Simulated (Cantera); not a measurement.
# Reactions in the system Cr-N-O

Standard-state values (1 bar) from the NASA 1993 polynomials, evaluated with Cantera. Values are per mole of reaction as written; species without (g) are pure solids or liquids, kept so even where they would boil at 1 bar.

7 O(g) + 2 CrN → N2O(g) + 2 CrO3(g)

```tsv
T (K)	ΔH° (kJ)	ΔS° (J/K)	ΔG° (kJ)	log10 K
1223	-2062.7	-534.1	-1409.5	60.20
1248	-2063.7	-534.9	-1396.2	58.44
1273	-2064.6	-535.6	-1382.8	56.74
1298	-2065.6	-536.3	-1369.4	55.11
1323	-2066.5	-537.1	-1356.0	53.54
```
